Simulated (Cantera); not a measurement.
**Silicon etching in halogen gases: Si + HBr + N₂**

Charge: 1 mol Si, 1.8 mol HBr, 0.2 mol N₂, held at 30.0 Pa.

These are equilibrium values from Cantera (NASA tables, ideal gas, pure condensed phases), not measurements of a reactor. Candidate condensed phases: Br₂, Si, Si₃N₄; 28 gas species. N₂ is the only nitrogen source here; it is nearly inert below about 1500 K, so the nitride shown seldom forms there in practice. Mutual solubility and eutectic melting of coexisting phases are not modelled. The tables' values for SiBr₃, SiBr are old estimates; treat these amounts as uncertain. Equilibrium is a limit: real reactors are often held back by kinetics, nucleation or transport.

```json
[
 {"T (K)": "700", "x H₂": "0.661", "x SiBr₂": "2.36e-5", "x SiBr₄": "0.329", "x HBr": "0.00665", "x N₂": "<1e-12", "x Br": "7.46e-10", "x SiBr₃": "3.41e-5", "n Si(s)": "0.251", "n Si₃N₄(s)": "0.100"},
 {"T (K)": "775", "x H₂": "0.652", "x SiBr₂": "0.000296", "x SiBr₄": "0.324", "x HBr": "0.0195", "x N₂": "<1e-12", "x Br": "2.70e-8", "x SiBr₃": "0.000204", "n Si(s)": "0.255", "n Si₃N₄(s)": "0.100"},
 {"T (K)": "850", "x H₂": "0.633", "x SiBr₂": "0.00232", "x SiBr₄": "0.313", "x HBr": "0.0464", "x N₂": "1.96e-11", "x Br": "5.17e-7", "x SiBr₃": "0.000871", "n Si(s)": "0.263", "n Si₃N₄(s)": "0.100"},
 {"T (K)": "925", "x H₂": "0.599", "x SiBr₂": "0.0126", "x SiBr₄": "0.289", "x HBr": "0.0929", "x N₂": "1.43e-9", "x Br": "6.06e-6", "x SiBr₃": "0.00282", "n Si(s)": "0.271", "n Si₃N₄(s)": "0.100"},
 {"T (K)": "1000", "x H₂": "0.542", "x SiBr₂": "0.0498", "x SiBr₄": "0.239", "x HBr": "0.158", "x N₂": "5.45e-8", "x Br": "4.77e-5", "x SiBr₃": "0.00696", "n Si(s)": "0.267", "n Si₃N₄(s)": "0.100"},
 {"T (K)": "1075", "x H₂": "0.467", "x SiBr₂": "0.140", "x SiBr₄": "0.153", "x HBr": "0.225", "x N₂": "1.24e-6", "x Br": "0.000262", "x SiBr₃": "0.0122", "n Si(s)": "0.223", "n Si₃N₄(s)": "0.1000"},
 {"T (K)": "1150", "x H₂": "0.401", "x SiBr₂": "0.260", "x SiBr₄": "0.0601", "x HBr": "0.263", "x N₂": "1.88e-5", "x Br": "0.00101", "x SiBr₃": "0.0132", "n Si(s)": "0.136", "n Si₃N₄(s)": "0.1000"},
 {"T (K)": "1225", "x H₂": "0.374", "x SiBr₂": "0.330", "x SiBr₄": "0.0145", "x HBr": "0.268", "x N₂": "0.000203", "x Br": "0.00283", "x SiBr₃": "0.00895", "n Si(s)": "0.0744", "n Si₃N₄(s)": "0.0998"},
 {"T (K)": "1300", "x H₂": "0.370", "x SiBr₂": "0.353", "x SiBr₄": "0.00311", "x HBr": "0.261", "x N₂": "0.00166", "x Br": "0.00658", "x SiBr₃": "0.00513", "n Si(s)": "0.0550", "n Si₃N₄(s)": "0.0985"},
 {"T (K)": "1375", "x H₂": "0.368", "x SiBr₂": "0.355", "x SiBr₄": "0.000717", "x HBr": "0.248", "x N₂": "0.0107", "x Br": "0.0136", "x SiBr₃": "0.00291", "n Si(s)": "0.0727", "n Si₃N₄(s)": "0.0902"},
 {"T (K)": "1450", "x H₂": "0.352", "x SiBr₂": "0.337", "x SiBr₄": "0.000171", "x HBr": "0.226", "x N₂": "0.0570", "x Br": "0.0254", "x SiBr₃": "0.00160", "n Si(s)": "0.210", "n Si₃N₄(s)": "0.0448"},
 {"T (K)": "1525", "x H₂": "0.337", "x SiBr₂": "0.313", "x SiBr₄": "4.53e-5", "x HBr": "0.205", "x N₂": "0.0977", "x Br": "0.0442", "x SiBr₃": "0.000903", "n Si(s)": "0.355", "n Si₃N₄(s)": "0"},
 {"T (K)": "1600", "x H₂": "0.335", "x SiBr₂": "0.297", "x SiBr₄": "1.40e-5", "x HBr": "0.193", "x N₂": "0.0961", "x Br": "0.0737", "x SiBr₃": "0.000550", "n Si(s)": "0.375", "n Si₃N₄(s)": "0"}
]
```
x: gas mole fraction; n: condensed amount in mol.

From 700 K to 1450 K the condensed part is Si(s) + Si₃N₄(s). From 1525 K to 1600 K the condensed part is Si(s). The main Si-bearing gas is SiBr₄ at 700 K and SiBr₂ at 1600 K. The share of Si in condensed phases is highest at 925 K (57.1 %) and lowest at 1375 K (34.3 %).
